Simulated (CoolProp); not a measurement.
A single-stage vapour-compression cycle with the fluid: evaporating at 211.15 K (dew point), condensing at 257.15 K (bubble point), superheat 10 K, subcooling 5 K, compressor efficiency 0.8, no pressure losses. The same conditions are run with several fluids, on thermodynamics alone (safety and materials aside).

Values from CoolProp's reference Helmholtz-energy equation of state of each fluid (nitrous oxide: Lemmon 2006; C2F6 (R116): Lemmon 2006; R22: Kamei 1995; fluoroethane (R161): Wu 2012; R1234yf: Lemmon 2022; C3F8 (R218): Lemmon 2006).

**Question.** Rank nitrous oxide, C2F6 (R116), R22, fluoroethane (R161), R1234yf, C3F8 (R218) by cooling COP, highest first.

**Answer.** R1234yf (3.15), fluoroethane (R161) (3.12), R22 (3.10), C3F8 (R218) (2.97), nitrous oxide (2.85), C2F6 (R116) (2.75)

```json
[
 {"fluid": "nitrous oxide", "pressure ratio": "5.13", "discharge temperature (K)": "342.9", "refrigerating effect (kJ/kg)": "276", "volumetric capacity (kJ/m³)": "2760"},
 {"fluid": "C2F6 (R116)", "pressure ratio": "5.29", "discharge temperature (K)": "271.8", "refrigerating effect (kJ/kg)": "72.7", "volumetric capacity (kJ/m³)": "1300"},
 {"fluid": "R22", "pressure ratio": "8.54", "discharge temperature (K)": "331.8", "refrigerating effect (kJ/kg)": "207", "volumetric capacity (kJ/m³)": "330"},
 {"fluid": "fluoroethane (R161)", "pressure ratio": "8.77", "discharge temperature (K)": "328.3", "refrigerating effect (kJ/kg)": "380", "volumetric capacity (kJ/m³)": "284"},
 {"fluid": "R1234yf", "pressure ratio": "9.48", "discharge temperature (K)": "286.0", "refrigerating effect (kJ/kg)": "156", "volumetric capacity (kJ/m³)": "182"},
 {"fluid": "C3F8 (R218)", "pressure ratio": "8.64", "discharge temperature (K)": "264.6", "refrigerating effect (kJ/kg)": "80.8", "volumetric capacity (kJ/m³)": "231"}
]
```
